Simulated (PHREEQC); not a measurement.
Solution (25 °C): 0.047 mol/kgw KHCO3, 0.017 mol/kgw Na2HPO4 and 0.11 mol/kgw NaCl. Closed to the air; pH follows from the charge balance.

Model: ion-association model, wateq4f.dat, run in PHREEQC.

Q: The ionic strength comes out as 0.203 mol/kgw. What activity coefficients do PO4-3, KHPO4-, OH-, Cl-, HPO4-2 get?

A: PO4-3 0.065, KHPO4- 0.74, OH- 0.71, Cl- 0.71, HPO4-2 0.30.

No solid was allowed to form. H3PO4, which wateq4f.dat lacks, is added to it with the constant of phreeqc.dat.
